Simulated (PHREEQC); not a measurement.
0.34 mol of Pyrite (FeS2) reacts with 1 kg of water holding 0.0019 mol Na2SO4 at 25 °C by the database's rate law, with log area 1.2 (m² per mol), exponents 0.67, 0.5 (O2) and -0.11 (H+). O2 is buffered at 0.21 atm. The system is closed to CO2. No other solid was allowed to form.

Base run: PHREEQC, ion-association model, phreeqc.dat. Each further column changes one thing. The table gives pH.

| time (s) | base | surface area ten times larger |
|---|---|---|
| 90000 | 3.61 | 2.94 |
| 143000 | 3.47 | 2.80 |
| 226000 | 3.34 | 2.66 |
| 358000 | 3.21 | 2.52 |
| 900000 | 2.94 | 2.23 |
| 1430000 | 2.80 | 2.09 |
| 2260000 | 2.66 | 1.96 |
| 3580000 | 2.52 | 1.83 |
| 5680000 | 2.38 | 1.71 |
| 9000000 | 2.23 | 1.59 |
| 2.26e7 | 1.96 | 1.39 |
| 3.58e7 | 1.83 | 1.30 |
| 5.68e7 | 1.71 | 1.22 |
| 9.00e7 | 1.59 | 1.17 |

In at least one series the solution becomes supersaturated in solids that the run did not let form, among them Fe(OH)3(a).
